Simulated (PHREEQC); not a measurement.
Consider water at 30 °C with 0.25 mol/kgw NaH2PO4, 4.2e-05 mol/kgw Na2CO3 and 0.00094 mol/kgw NaCl. Closed to the air; pH follows from the charge balance.

Equilibrium calculation in PHREEQC: ion-association model, wateq4f.dat.

Precipitation was switched off in this run.

### Question
Predict the pH.

### Answer
pH 4.40.

### Question
In which forms is C present?

### Answer
CO2 98 %, HCO3- 1.7 % of the C.

H3PO4, which wateq4f.dat lacks, is added to it with the constant of phreeqc.dat.
